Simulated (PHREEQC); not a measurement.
Predominance of S at 10 °C: total S 9e-05 mol/kgw, in an inert sodium salt; pH is set by adding NaOH or an inert acid, and the ionic strength runs from 0.0013 to 0.12 mol/kgw over the map. No CO2 enters from the air. The second axis is pe, inside the stability field of water, with full redox equilibrium. Only these solids could form: Mirabilite, Sulfur. The polysulfide entries of wateq4f.dat were taken out for this run. Each point names the form that holds most of the S.

The numbers come from PHREEQC with the ion-association model, wateq4f.dat.

Which form predominates at each of these points? (1) pH 6, pe 4 (Eh 0.22 V); (2) pH 10, pe -8 (Eh -0.45 V); (3) pH 1, pe 0 (Eh 0.00 V); (4) pH 4, pe -2 (Eh -0.11 V); (5) pH 11, pe -4 (Eh -0.22 V); (6) pH 9, pe -7 (Eh -0.39 V).

(1) SO4-2; (2) HS-; (3) H2S (aq); (4) H2S (aq); (5) SO4-2; (6) HS-.

Phases and species missing from the database can't appear, and slow reactions may keep a real system off this map. Constants without temperature data keep their 25 °C values here.
